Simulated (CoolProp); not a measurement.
The fluid at 250.32 K and 0.0359 MPa is throttled through a valve to 0.00882 MPa with no heat exchange. The same conditions are run with several fluids, on thermodynamics alone (safety and materials aside).

The numbers come from the reference Helmholtz-energy equation of state of each fluid (R227EA: Lemmon 2016; R410A: Lemmon 2003; R404A: Lemmon 2003; R134a: Tillner-Roth 1994; R1234ze(E): Thol 2016) in CoolProp. Blends and air are pseudo-pure fits.

```csv
fluid,temperature change (K),final density (kg/m³)
R227EA,-0.9,?
R410A,-1.1,?
R404A,-0.9,?
R134a,-1.1,?
R1234ze(E),-0.9,?
```

Problem. What belongs in the gaps?

Solution. 
- R227EA, final density (kg/m³): 0.727
- R410A, final density (kg/m³): 0.310
- R404A, final density (kg/m³): 0.416
- R134a, final density (kg/m³): 0.436
- R1234ze(E), final density (kg/m³): 0.487
